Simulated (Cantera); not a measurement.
A perfectly stirred reactor is fed with C2H4 : O2 : N2 = 0.024 : 0.022 : 1 (molar parts), equivalence ratio 3.3, at 1.88 atm; it is held at 1225 K, and followed from long to short residence time.

Detailed kinetics in Cantera: GRI-Mech 3.0 (53 species, 325 reactions). GRI-Mech 3.0 was tuned for natural gas; its chemistry of ethylene as a main component is partial and can be far from experiment. The temperature is held fixed by assumption; the heat of reaction is taken as removed at once.

Task: What does this change do: 0.086 parts CH4 added?

Result: 
| quantity | before | after |
|---|---|---|
| x(C2H4) at τ = 0.490 s | 0.00297 | 0.0102 |
| x(O2) at τ = 0.490 s | 0.000781 | 0.00250 |
| x(HCO) at τ = 0.490 s | 8.69e-9 | 6.44e-9 |
| x(H) at τ = 0.490 s | 2.00e-6 | 2.44e-7 |
| x(OH) at τ = 0.490 s | 2.52e-8 | 5.27e-9 |
| x(C2H4) at τ = 45.0 ms | 0.00557 | 0.0157 |
| x(O2) at τ = 45.0 ms | 0.00222 | 0.00857 |
| x(HCO) at τ = 45.0 ms | 8.16e-8 | 3.58e-8 |
| x(H) at τ = 45.0 ms | 5.58e-6 | 4.04e-7 |
| x(OH) at τ = 45.0 ms | 2.18e-7 | 3.79e-8 |
GRI-Mech 3.0 stops at C3 and has no aromatics, soot or wall deposition, so with more carbon than oxygen in the feed, carbon stays in small species such as C2H2 where larger ones or solid carbon would form.
